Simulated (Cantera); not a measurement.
Input (Python, Cantera) and output of one run.

```python
import numpy as np
import cantera as ct

gas_names = """
    C CCL CCL2 CCL3 CCL4 CH CHCL CHCL3 CH2 CH2CL2 CH3 CH3CL CH4 C2 C2CL2 C2CL4 C2CL6 C2H C2HCL
    C2H2,acetylene C2H2,vinylidene C2H3,vinyl C2H4 C2H5 C2H6 C3 C3H3,propargyl C3H4,allene C3H4,propyne
    C3H4,cyclo- C3H5,allyl C3H6,propylene C3H6,cyclo- C3H7,n-propyl C3H7,i-propyl C3H8 C4 C4H2
    C4H4,1,3-cyclo- C4H6,butadiene C4H6,2-butyne C4H6,cyclo- C4H8,1-butene C4H8,cis2-buten
    C4H8,tr2-butene C4H8,isobutene C4H8,cyclo- C4H9,n-butyl C4H9,i-butyl C4H9,s-butyl C4H9,t-butyl
    C4H10,isobutane C4H10,n-butane C5 C5H6,1,3cyclo- C5H8,cyclo- C5H10,1-pentene C5H10,cyclo-
    C5H11,pentyl C5H11,t-pentyl C5H12,n-pentane C5H12,i-pentane CH3C(CH3)2CH3 C6H2 C6H5,phenyl C6H6
    C6H10,cyclo- C6H12,1-hexene C6H12,cyclo- C6H13,n-hexyl C7H7,benzyl C7H8 C7H14,1-heptene
    C7H15,n-heptyl C7H16,n-heptane C8H8,styrene C8H10,ethylbenz C8H16,1-octene C8H17,n-octyl
    C8H18,isooctane C8H18,n-octane C9H19,n-nonyl C10H8,naphthale C10H21,n-decyl C12H9,o-bipheny
    C12H10,bipheny CL CL2 H HCL H2 Si SiC SiC2 SiC4H12 SiCL SiCL2 SiCL3 SiCL4 SiH SiHCL3 SiH2 SiH2CL2
    SiH3 SiH3CL SiH4 Si2 Si2C Si3
""".split()
cond_names = """
    C(gr) C6H6(L) C7H8(L) C8H18(L),n-octa Si(cr) Si(L) SiC(b)
""".split()


def load(file, names, dense=False):
    # The tables refer to 1 bar. Condensed volumes are neglected.
    table = {s.name: s for s in ct.Species.list_from_file(file)}
    out = []
    for n in names:
        d = dict(table[n].input_data)
        d["thermo"] = dict(d["thermo"], **{"reference-pressure": 1e5})
        if dense:
            d["equation-of-state"] = {"model": "constant-volume", "density": "1e6 g/cm^3"}
        out.append(ct.Species.from_dict(d))
    return out


gas = ct.Solution(thermo="ideal-gas", species=load("nasa_gas.yaml", gas_names))
cond = {s.name: ct.Solution(thermo="fixed-stoichiometry", species=[s], name=s.name)
        for s in load("nasa_condensed.yaml", cond_names, dense=True)}
atoms = {
    'SiH2Cl2': {'Si': 1, 'H': 2, 'CL': 2},
    'C3H8': {'C': 3, 'H': 8},
    'H2': {'H': 2},
}
top_T = {'C(gr)': 4500, 'SiC(b)': 3050}  # K; cautious upper limits of use, not melting points


def equilibrate(T, P, feed):
    n = {}
    for name, mol in feed.items():
        for a, k in atoms[name].items():
            n[a] = n.get(a, 0.0) + k * mol
    gas.TPX = T, P, n
    mass = sum(n.values()) * gas.mean_molecular_weight
    gas.equilibrate("TP")
    valid = [c for c in cond.values() if c.min_temp <= T <= top_T.get(c.name, c.max_temp)]
    mix = ct.Mixture([(gas, mass / gas.mean_molecular_weight)] + [(c, 0.0) for c in valid])
    mix.T, mix.P = T, P
    mix.equilibrate("TP", solver="vcs", rtol=1e-11, max_steps=5000)
    return mix


results = []
T = 2073.15  # K
P = 133.322  # Pa
for m in [0.013, 0.016, 0.02, 0.025, 0.03, 0.037, 0.045, 0.055, 0.067, 0.082, 0.1, 0.12]:
    feed = {'SiH2Cl2': 1, 'C3H8': m, 'H2': 91}  # mol
    mix = equilibrate(T, P, feed)
    results.append((T, P, feed, dict(zip(mix.species_names, mix.species_moles))))
    x = sorted(zip(gas.X, gas.species_names), reverse=True)
    print(f"T = {T:g} K  P = {P:g} Pa  n(C3H8) = {m:g} mol  gas = {mix.phase_moles(0):.4g} mol")
    print("   x: " + "  ".join(f"{s} {v:.3e}" for v, s in x if v > 0.0001))
    print("   condensed (mol): " + ("  ".join(f"{mix.phase(i).name} {mix.phase_moles(i):.4g}"
          for i in range(1, mix.n_phases) if mix.phase_moles(i) > 1e-12) or "none"))
```

Output:

```
T = 2073.15 K  P = 133.322 Pa  n(C3H8) = 0.013 mol  gas = 97.39 mol
   x: H2 9.012e-01  H 6.844e-02  HCL 1.910e-02  Si 9.407e-03  CL 1.070e-03  SiH 1.875e-04  Si2C 1.639e-04  SiCL 1.462e-04  SiCL2 1.120e-04
   condensed (mol): none
T = 2073.15 K  P = 133.322 Pa  n(C3H8) = 0.016 mol  gas = 97.4 mol
   x: H2 9.012e-01  H 6.844e-02  HCL 1.909e-02  Si 9.355e-03  CL 1.070e-03  SiH 1.864e-04  Si2C 1.851e-04  SiCL 1.454e-04  SiCL2 1.114e-04  C2H2,acetylene 1.032e-04
   condensed (mol): none
T = 2073.15 K  P = 133.322 Pa  n(C3H8) = 0.02 mol  gas = 97.42 mol
   x: H2 9.012e-01  H 6.844e-02  HCL 1.909e-02  Si 9.292e-03  CL 1.070e-03  Si2C 2.100e-04  SiH 1.852e-04  SiCL 1.444e-04  C2H2,acetylene 1.365e-04  SiCL2 1.106e-04
   condensed (mol): none
T = 2073.15 K  P = 133.322 Pa  n(C3H8) = 0.025 mol  gas = 97.43 mol
   x: H2 9.012e-01  H 6.844e-02  HCL 1.909e-02  Si 9.220e-03  CL 1.070e-03  Si2C 2.371e-04  SiH 1.837e-04  C2H2,acetylene 1.795e-04  SiCL 1.432e-04  SiCL2 1.098e-04
   condensed (mol): none
T = 2073.15 K  P = 133.322 Pa  n(C3H8) = 0.03 mol  gas = 97.45 mol
   x: H2 9.012e-01  H 6.844e-02  HCL 1.909e-02  Si 9.153e-03  CL 1.070e-03  Si2C 2.610e-04  C2H2,acetylene 2.239e-04  SiH 1.824e-04  SiCL 1.422e-04  SiCL2 1.090e-04  SiC2 1.066e-04
   condensed (mol): none
T = 2073.15 K  P = 133.322 Pa  n(C3H8) = 0.037 mol  gas = 97.48 mol
   x: H2 9.012e-01  H 6.844e-02  HCL 1.909e-02  Si 9.068e-03  CL 1.070e-03  Si2C 2.903e-04  C2H2,acetylene 2.876e-04  SiH 1.807e-04  SiCL 1.409e-04  SiC2 1.356e-04  SiCL2 1.079e-04
   condensed (mol): none
T = 2073.15 K  P = 133.322 Pa  n(C3H8) = 0.045 mol  gas = 97.51 mol
   x: H2 9.011e-01  H 6.844e-02  HCL 1.909e-02  Si 8.978e-03  CL 1.070e-03  C2H2,acetylene 3.622e-04  Si2C 3.194e-04  SiH 1.789e-04  SiC2 1.691e-04  SiCL 1.394e-04  SiCL2 1.068e-04
   condensed (mol): none
T = 2073.15 K  P = 133.322 Pa  n(C3H8) = 0.055 mol  gas = 97.53 mol
   x: H2 9.012e-01  H 6.845e-02  HCL 1.909e-02  Si 8.782e-03  CL 1.070e-03  C2H2,acetylene 4.072e-04  Si2C 3.240e-04  SiC2 1.859e-04  SiH 1.750e-04  SiCL 1.364e-04  SiCL2 1.045e-04
   condensed (mol): SiC(b) 0.0174
T = 2073.15 K  P = 133.322 Pa  n(C3H8) = 0.067 mol  gas = 97.55 mol
   x: H2 9.015e-01  H 6.845e-02  HCL 1.910e-02  Si 8.498e-03  CL 1.070e-03  C2H2,acetylene 4.349e-04  Si2C 3.136e-04  SiC2 1.921e-04  SiH 1.694e-04  SiCL 1.320e-04  SiCL2 1.012e-04
   condensed (mol): SiC(b) 0.04776
T = 2073.15 K  P = 133.322 Pa  n(C3H8) = 0.082 mol  gas = 97.58 mol
   x: H2 9.018e-01  H 6.847e-02  HCL 1.910e-02  Si 8.151e-03  CL 1.071e-03  C2H2,acetylene 4.729e-04  Si2C 3.007e-04  SiC2 2.003e-04  SiH 1.625e-04  SiCL 1.267e-04
   condensed (mol): SiC(b) 0.08493
T = 2073.15 K  P = 133.322 Pa  n(C3H8) = 0.1 mol  gas = 97.61 mol
   x: H2 9.022e-01  H 6.848e-02  HCL 1.911e-02  Si 7.745e-03  CL 1.071e-03  C2H2,acetylene 5.240e-04  Si2C 2.858e-04  SiC2 2.108e-04  SiH 1.544e-04  SiCL 1.204e-04
   condensed (mol): SiC(b) 0.1283
T = 2073.15 K  P = 133.322 Pa  n(C3H8) = 0.12 mol  gas = 97.65 mol
   x: H2 9.025e-01  H 6.849e-02  HCL 1.912e-02  Si 7.310e-03  CL 1.071e-03  C2H2,acetylene 5.885e-04  Si2C 2.697e-04  SiC2 2.234e-04  SiH 1.458e-04  SiCL 1.137e-04
   condensed (mol): SiC(b) 0.1747
```

Equilibrium computed with Cantera from the NASA thermochemical tables; the gas is ideal and each condensed phase is pure. The tables' values for SiCl are old estimates; treat these amounts as uncertain. Gases not in the tables: Si2H6 and higher silanes.
